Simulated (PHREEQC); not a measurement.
Consider water at 20 °C with 3.1 mmol/kgw MgCl2, 0.099 mmol/kgw Na2CO3 and 28 mmol/kgw KCl. Closed to the air; pH follows from the charge balance.

The numbers come from PHREEQC with the ion-association model, wateq4f.dat.

| quantity | before | after |
|---|---|---|
| pH | 9.70 | 9.16 |
| HCO3- (mol/kgw) | 6.12e-5 | 5.59e-5 |
| MgHCO3+ (mol/kgw) | 1.13e-6 | 7.96e-6 |
| CO2 (mol/kgw) | 2.47e-8 | 7.01e-8 |
| SI of Magnesite (MgCO3) | +0.19 | +0.46 |
| SI of Brucite (Mg(OH)2) | -0.58 | -0.77 |

### Question
Which change was made?
A. 0.00032 mol/kgw HNO3 added
B. Na2CO3 from 9.9e-05 to 9.9e-06 mol/kgw
C. 0.004 mol/kgw BaBr2 added
D. MgCl2 from 0.0031 to 0.031 mol/kgw
E. KCl from 0.028 to 0.0056 mol/kgw

### Answer
D, MgCl2 from 0.0031 to 0.031 mol/kgw

This is a speciation only: nothing precipitates in the calculation. Some of these states are supersaturated (in Magnesite (slow to form), for instance).
